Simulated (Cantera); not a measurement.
A perfectly stirred reactor is fed with C2H4 : O2 : N2 = 0.017 : 0.006 : 1 (molar parts), at 10.9 atm; it is held at 1575 K, and followed from long to short residence time.

Cantera simulation using GRI-Mech 3.0 (53 species, 325 reactions); the numbers are that mechanism's predictions, not measurements. GRI-Mech 3.0 was tuned for natural gas; its chemistry of ethylene as a main component is partial and can be far from experiment. GRI-Mech 3.0 stops at C3 and has no aromatics, soot or wall deposition, so with more carbon than oxygen in the feed, carbon stays in small species such as C2H2 where larger ones or solid carbon would form.

### Question
What does this change do: N2 1 to 0.36 parts?

### Answer
| quantity | before | after |
|---|---|---|
| x(C2H4) at τ = 1.50 s | 0.000277 | 0.00157 |
| x(O2) at τ = 1.50 s | 1.84e-5 | 2.28e-5 |
| x(N2O) at τ = 1.50 s | 1.16e-10 | 1.05e-10 |
| x(H2O) at τ = 1.50 s | 0.00277 | 0.00533 |
| x(HO2) at τ = 1.50 s | 5.18e-9 | 5.81e-9 |
| x(C2H4) at τ = 20.0 ms | 0.000772 | 0.00264 |
| x(O2) at τ = 20.0 ms | 0.000330 | 0.000478 |
| x(N2O) at τ = 20.0 ms | 3.30e-9 | 3.36e-9 |
| x(H2O) at τ = 20.0 ms | 0.00381 | 0.00824 |
| x(HO2) at τ = 20.0 ms | 2.17e-7 | 2.92e-7 |
